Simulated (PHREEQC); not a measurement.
PHREEQC input (ion-association model, phreeqc.dat):

```
SOLUTION 1
  temp 25
  units mol/kgw
  pH 7 charge
  S(-2) 0.11
  N(-3) 0.11
  Cl 0.0025
END
```

Output (species under 1e-12 mol/kgw left out):

```
Initial solution 1.

-----------------------------Solution composition------------------------------

	Elements           Molality       Moles

	Cl                2.500e-03   2.500e-03
	N(-3)             1.100e-01   1.100e-01
	S(-2)             1.100e-01   1.100e-01

----------------------------Description of solution----------------------------

                                       pH  =   7.993      Charge balance
                                       pe  =   4.000
    Specific Conductance (µS/cm,  25°C)  = 12254
                        Density (g/cm³)  =   0.99828
                               Volume (L)  =   1.00745
                        Activity of water  =   0.996
                 Ionic strength (mol/kgw)  =   1.057e-01
                       Mass of water (kg)  =   1.000e+00
                 Total alkalinity (eq/kg)  =   1.075e-01
                       Temperature (°C)  =  25.00
                  Electrical balance (eq)  =   3.644e-12
 Percent error, 100*(Cat-|An|)/(Cat+|An|)  =   0.00
                               Iterations  =   5
                                  Total H  = 1.115649e+02
                                  Total O  = 5.550622e+01

----------------------------Distribution of species----------------------------

                                               Log       Log       Log    mole V
   Species          Molality    Activity  Molality  Activity     Gamma  cm³/mol

   OH-             1.309e-06   9.917e-07    -5.883    -6.004    -0.121     -3.72
   H+              1.235e-08   1.017e-08    -7.908    -7.993    -0.085      0.00
   H2O             5.551e+01   9.962e-01     1.744    -0.002     0.000     18.07
Cl            2.500e-03
   Cl-             2.500e-03   1.906e-03    -2.602    -2.720    -0.118     18.35
N(-3)         1.100e-01
   NH4+            1.057e-01   7.821e-02    -0.976    -1.107    -0.131     18.18
   NH3             4.278e-03   4.384e-03    -2.369    -2.358     0.011     24.42
S(-2)         1.100e-01
   HS-             1.032e-01   7.817e-02    -0.986    -1.107    -0.121     20.88
   H2S             6.782e-03   6.949e-03    -2.169    -2.158     0.011     37.16
   S-2             2.513e-06   9.286e-07    -5.600    -6.032    -0.432     (0)

------------------------------Saturation indices-------------------------------

  Phase               SI** log IAP   log K(298 K,   1 atm)

  H2(g)           -24.03    -27.14   -3.10  H2
  H2O(g)           -1.50     -0.00    1.50  H2O
  H2S(g)           -1.11     -9.10   -7.99  H2S
  NH3(g)           -4.15     -2.36    1.80  NH3
  O2(g)           -35.22    -38.11   -2.89  O2
  Sulfur           16.95     21.83    4.88  S

**For a gas, SI = log10(fugacity). Fugacity = pressure * phi / 1 atm.
  For ideal gases, phi = 1.
```

Precipitation was switched off in this run. Rows of some solids may be left out of the saturation table. The pe isn't typed and stays at its default of 4, so the indices of metals, sulfur and redox gases mean little.
